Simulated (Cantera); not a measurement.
Charge: 1 mol SiC, 0.11 mol CO2, 5.6 mol N2, equilibrated at 1125 K.

Equilibrium computed with Cantera from the NASA thermochemical tables; the gas is ideal and each condensed phase is pure. Candidate condensed phases: C, Si, SiC, SiO2, Si2N2O, Si3N4; 34 gas species. N2 is the only nitrogen source here; it is nearly inert below about 1500 K, so the nitride shown seldom forms there in practice. Mutual solubility and eutectic melting of coexisting phases are not modelled. Rates play no part.

Task: Which condensed phases are stable at each of these points (P (Pa)): 0.100, 0.600, 3.60, 22, 130, 770, 4600, 28000, 170000, 1000000?

Result: 
```
P (Pa)                     condensed phases  Si condensed (%)
-------  ----------------------------------  ----------------
0.100                    SiC(s) + Si2N2O(s)             100.0
0.600      C(graphite) + SiC(s) + Si2N2O(s)             100.0
3.60       C(graphite) + SiC(s) + Si2N2O(s)             100.0
22       C(graphite) + Si2N2O(s) + Si3N4(s)             100.0
130      C(graphite) + Si2N2O(s) + Si3N4(s)             100.0
770      C(graphite) + Si2N2O(s) + Si3N4(s)             100.0
4600     C(graphite) + Si2N2O(s) + Si3N4(s)             100.0
28000    C(graphite) + Si2N2O(s) + Si3N4(s)             100.0
170000   C(graphite) + Si2N2O(s) + Si3N4(s)             100.0
1000000  C(graphite) + Si2N2O(s) + Si3N4(s)             100.0
```

At 0.100 Pa the condensed part is SiC(s) + Si2N2O(s). From 0.600 Pa to 3.60 Pa the condensed part is C(graphite) + SiC(s) + Si2N2O(s). From 22.0 Pa to 10.0 bar the condensed part is C(graphite) + Si2N2O(s) + Si3N4(s).
